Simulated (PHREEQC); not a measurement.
Make-up at 25 °C: 0.035 mol/kgw Fe2(SO4)3. Closed to the air; pH follows from the charge balance.

Computed with PHREEQC (ion-association model, phreeqc.dat).

### Question
Give the saturation index SI = log(IAP/K) of Hematite (Fe2O3), Fe(OH)3(a) (Fe(OH)3), Goethite (FeOOH), before anything precipitates. Which could form?

### Answer
Hematite +12.69; Fe(OH)3(a) -0.55; Goethite +5.34. Supersaturated: Hematite, Goethite. (pH 2.60.)

A positive SI says that a solid can form, not how fast.
